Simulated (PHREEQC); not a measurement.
Part of a PHREEQC output (ion-association model, phreeqc.dat) (species under 1e-09 mol/kgw left out):

```
Initial solution 1.

-----------------------------Solution composition------------------------------

	Elements           Molality       Moles

	Ca                1.100e-01   1.100e-01
	Cl                2.200e-01   2.200e-01
	Na                1.220e-02   1.220e-02
	S(6)              6.100e-03   6.100e-03
	Si                1.500e-05   1.500e-05

----------------------------Description of solution----------------------------

                                       pH  =   6.856      Charge balance
                                       pe  =   4.000
    Specific Conductance (µS/cm,  25°C)  = 20421
                        Density (g/cm³)  =   1.01212
                               Volume (L)  =   1.00094
                        Activity of water  =   0.994
                 Ionic strength (mol/kgw)  =   3.352e-01
                       Mass of water (kg)  =   1.000e+00
                 Total alkalinity (eq/kg)  =  -1.596e-17
                       Temperature (°C)  =  25.00
                           Pressure (atm)  = 100.00
                  Electrical balance (eq)  =   1.206e-16
 Percent error, 100*(Cat-|An|)/(Cat+|An|)  =   0.00
                               Iterations  =   6
                                  Total H  = 1.110125e+02
                                  Total O  = 5.553068e+01

----------------------------Distribution of species----------------------------

                                               Log       Log       Log    mole V
   Species          Molality    Activity  Molality  Activity     Gamma  cm³/mol

   H+              1.789e-07   1.394e-07    -6.747    -6.856    -0.108      0.00
   OH-             1.179e-07   7.855e-08    -6.928    -7.105    -0.176     -2.88
   H2O             5.551e+01   9.941e-01     1.744    -0.003     0.000     17.99
Ca            1.100e-01
   Ca+2            1.067e-01   3.027e-02    -0.972    -1.519    -0.547    -16.33
   CaSO4           3.264e-03   3.526e-03    -2.486    -2.453     0.034      7.79
   CaOH+           4.924e-08   3.608e-08    -7.308    -7.443    -0.135     (0)
   CaHSO4+         4.550e-09   3.334e-09    -8.342    -8.477    -0.135     (0)
Cl            2.200e-01
   Cl-             2.200e-01   1.494e-01    -0.658    -0.826    -0.168     18.62
Na            1.220e-02
   Na+             1.216e-02   8.849e-03    -1.915    -2.053    -0.138     -0.47
   NaSO4-          4.147e-05   2.970e-05    -4.382    -4.527    -0.145     18.17
S(6)          6.100e-03
   CaSO4           3.264e-03   3.526e-03    -2.486    -2.453     0.034      7.79
   SO4-2           2.794e-03   6.766e-04    -2.554    -3.170    -0.616     16.08
   NaSO4-          4.147e-05   2.970e-05    -4.382    -4.527    -0.145     18.17
   HSO4-           1.134e-08   8.305e-09    -7.946    -8.081    -0.135     40.54
   CaHSO4+         4.550e-09   3.334e-09    -8.342    -8.477    -0.135     (0)
Si            1.500e-05
   H4SiO4          1.497e-05   1.617e-05    -4.825    -4.791     0.034     52.21
   H3SiO4-         2.763e-08   1.881e-08    -7.559    -7.726    -0.167     28.74

------------------------------Saturation indices-------------------------------

  Phase               SI** log IAP   log K(298 K, 100 atm)

  Chalcedony       -1.25     -4.79   -3.54  SiO2
  Gypsum           -0.18     -4.69   -4.51  CaSO4:2H2O
  H2(g)           -21.76    -24.91   -3.15  H2
  H2O(g)           -1.47     -0.00    1.47  H2O
  Halite           -4.46     -2.88    1.59  NaCl
  O2(g)           -39.71    -42.65   -2.95  O2
  Quartz           -0.82     -4.79   -3.97  SiO2
  SiO2(a)          -2.05     -4.79   -2.74  SiO2

**For a gas, SI = log10(fugacity). Fugacity = pressure * phi / 1 atm.
  For ideal gases, phi = 1.
```

Q: What share of the Ca does its main species hold, and what mean charge does dissolved Ca carry?

A: Ca+2 holds 97 % of the Ca; over all its species the charge per Ca is 1.94.

This is a speciation only: nothing precipitates in the calculation. Under pressure, the constants of complexes without a molar volume in the database are unreliable. Rows of some solids may be left out of the saturation table. The pe isn't typed and stays at its default of 4, so the indices of metals, sulfur and redox gases mean little. Solids without a molar volume get a wrong pressure term in the table.
